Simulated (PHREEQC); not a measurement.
Predominance of Cu at 10 °C: total Cu 8e-06 mol/kgw, C(4) 0.00097, in an inert sodium salt; pH is set by adding NaOH or an inert acid, and the ionic strength runs from 0.0039 to 0.13 mol/kgw over the map. No CO2 enters from the air. The second axis is pe, inside the stability field of water, with full redox equilibrium; C(-4) is shut off. Solids allowed: Tenorite, Malachite, CuMetal, Cuprite. Others were left out.  Each point names the form that holds most of the Cu.

The numbers come from PHREEQC with the ion-association model, wateq4f.dat.

### Question
At pe = 5, how does the predominant form change with pH (grid from 1 to 13, step 1)?

### Answer
Cu+2 at pH 1 to 6; Malachite (solid) at pH 7; Tenorite (solid) at pH 8 to 12; Cu(OH)4-2 at pH 13.

Phases and species missing from the database can't appear, and slow reactions may keep a real system off this map. Away from 25 °C the constants follow the database's enthalpies or fits; those with neither stay at their 25 °C values.
